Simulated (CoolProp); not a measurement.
A simple Rankine cycle with 1-butene: condensing at 301.15 K, boiler at 1.95 MPa, turbine inlet 379.7 K, turbine efficiency 0.9, pump efficiency 0.6, no recuperator. Each further row changes one setting.

Values from CoolProp's reference Helmholtz-energy equation of state, Lemmon 2005. It is a short technical equation, of lower accuracy than the large ones.

```csv
case,thermal efficiency (%),net work (kJ/kg),heat in (kJ/kg),turbine exit temperature (K),volume ratio over the turbine
as stated,14.3,62.6,439,…,6.60
turbine inlet 399.7 K,14.4,…,489,336.6,…
condensing temperature 293.15 K,15.7,…,…,…,8.35
boiler pressure 1.36 MPa,12.1,56.3,465,331.2,4.22
turbine efficiency 0.8,12.6,55.2,439,…,6.72
```

Question: Some entries are withheld; supply them.

Answer: 
- as stated, turbine exit temperature (K): 312.7
- turbine inlet 399.7 K, net work (kJ/kg): 70.5
- turbine inlet 399.7 K, volume ratio over the turbine: 6.25
- condensing temperature 293.15 K, net work (kJ/kg): 71.7
- condensing temperature 293.15 K, heat in (kJ/kg): 458
- condensing temperature 293.15 K, turbine exit temperature (K): 305.4
- turbine efficiency 0.8, turbine exit temperature (K): 317.0
